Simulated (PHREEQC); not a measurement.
PHREEQC input (Pitzer model, pitzer.dat):

```
SOLUTION 1
  temp 10
  units mol/kgw
  pH 7 charge
  C(4) 1.011
  Na 2.271
  Cl 0.31
END
```

Output (species under 1e-12 mol/kgw left out):

```
Initial solution 1.

-----------------------------Solution composition------------------------------

	Elements           Molality       Moles

	C(4)              1.011e+00   1.011e+00
	Cl                3.100e-01   3.100e-01
	Na                2.271e+00   2.271e+00

----------------------------Description of solution----------------------------

                                       pH  =  10.803      Charge balance
                                       pe  =   4.000
    Specific Conductance (µS/cm,  10°C)  = 62516
                        Density (g/cm³)  =   1.11149
                               Volume (L)  =   1.01120
                        Activity of water  =   0.956
                 Ionic strength (mol/kgw)  =   3.221e+00
                       Mass of water (kg)  =   1.000e+00
                 Total alkalinity (eq/kg)  =   1.961e+00
                       Total CO2 (mol/kg)  =   1.011e+00
                       Temperature (°C)  =  10.00
                  Electrical balance (eq)  =  -1.255e-08
 Percent error, 100*(Cat-|An|)/(Cat+|An|)  =  -0.00
                               Iterations  =  16
                         Gamma iterations  =   4
                      Osmotic coefficient  =   0.69908
                         Density of water  =   0.99970
                                  Total H  = 1.110740e+02
                                  Total O  = 5.853948e+01

----------------------------Distribution of species----------------------------

                                                    MacInnes  MacInnes
                                MacInnes       Log       Log       Log    mole V
   Species          Molality    Activity  Molality  Activity     Gamma  cm³/mol

   OH-             2.629e-04   1.786e-04    -3.580    -3.748    -0.168     -0.05
   H+              3.887e-11   1.574e-11   -10.410   -10.803    -0.393      0.00
   H2O             5.551e+01   9.558e-01     1.744    -0.020     0.000     18.02
C(4)          1.011e+00
   CO3-2           9.497e-01   4.541e-02    -0.022    -1.343    -1.320      3.36
   HCO3-           6.126e-02   2.252e-02    -1.213    -1.647    -0.435     31.41
   CO2             7.177e-07   1.053e-06    -6.144    -5.978     0.166     33.66
Cl            3.100e-01
   Cl-             3.100e-01   1.703e-01    -0.509    -0.769    -0.260     18.93
Na            2.271e+00
   Na+             2.271e+00   1.070e+00     0.356     0.029    -0.327     -0.04

------------------------------Saturation indices-------------------------------

  Phase               SI** log IAP   log K(283 K,   1 atm)

  CO2(g)           -4.71     -5.98   -1.27  CO2
  H2O(g)           -1.93     -0.02    1.91  H2O
  Halite           -2.28     -0.74    1.54  NaCl
  Nahcolite        -1.37    -12.12  -10.74  NaHCO3
  Natron           -0.66     -1.48   -0.82  Na2CO3:10H2O
  Trona            -2.06    -13.44  -11.38  Na3H(CO3)2:2H2O

**For a gas, SI = log10(fugacity). Fugacity = pressure * phi / 1 atm.
  For ideal gases, phi = 1.
```

Precipitation was switched off in this run. Complexes and solids missing from the database can't appear. In brines, pH and single-ion activities rest on the MacInnes convention. Away from 25 °C the constants follow the database's enthalpies or fits; those with neither stay at their 25 °C values. Rows of some solids may be left out of the saturation table. The pe isn't typed and stays at its default of 4, so the indices of metals, sulfur and redox gases mean little. Solids whose constants lack an enthalpy keep their 25 °C log K in the table.
